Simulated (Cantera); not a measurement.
**Reactions in the system C-Cl-H-Ti**

Source: NASA polynomial tables (part measured, part estimated), evaluated in Cantera. Values are per mole of reaction as written; species without (g) are pure solids or liquids, kept so even where they would boil at 1 bar. TiC: taken at fixed stoichiometry.

8 H(g) + TiC + 7 CCl₄(g) = TiCl₄ + 8 CHCl₃(g)

```json
[
 {"T (K)": "300", "ΔH° (kJ)": "-2517.1", "ΔS° (J/K)": "-495.7", "ΔG° (kJ)": "-2368.3", "log10 K": "412.36"},
 {"T (K)": "400", "ΔH° (kJ)": "-2528.3", "ΔS° (J/K)": "-528.0", "ΔG° (kJ)": "-2317.1", "log10 K": "302.57"},
 {"T (K)": "425", "ΔH° (kJ)": "-2530.9", "ΔS° (J/K)": "-534.4", "ΔG° (kJ)": "-2303.8", "log10 K": "283.14"},
 {"T (K)": "450", "ΔH° (kJ)": "-2533.5", "ΔS° (J/K)": "-540.3", "ΔG° (kJ)": "-2290.4", "log10 K": "265.85"},
 {"T (K)": "475", "ΔH° (kJ)": "-2536.0", "ΔS° (J/K)": "-545.8", "ΔG° (kJ)": "-2276.8", "log10 K": "250.37"},
 {"T (K)": "500", "ΔH° (kJ)": "-2538.5", "ΔS° (J/K)": "-550.8", "ΔG° (kJ)": "-2263.1", "log10 K": "236.42"},
 {"T (K)": "525", "ΔH° (kJ)": "-2540.8", "ΔS° (J/K)": "-555.4", "ΔG° (kJ)": "-2249.2", "log10 K": "223.78"},
 {"T (K)": "550", "ΔH° (kJ)": "-2543.1", "ΔS° (J/K)": "-559.6", "ΔG° (kJ)": "-2235.3", "log10 K": "212.29"}
]
```

Ti + 2 CH₃Cl(g) = TiCl₂ + C₂H₆(g)

```
T (K)  ΔH° (kJ)  ΔS° (J/K)  ΔG° (kJ)  log10 K
-----  --------  ---------  --------  -------
300      -435.4     -182.7    -380.6    66.26
400      -433.8     -178.2    -362.5    47.34
425      -433.4     -177.2    -358.1    44.01
450      -433.0     -176.3    -353.7    41.05
475      -432.6     -175.5    -349.3    38.41
500      -432.2     -174.7    -344.9    36.03
525      -431.8     -173.9    -340.5    33.88
550      -431.4     -173.1    -336.2    31.93
```
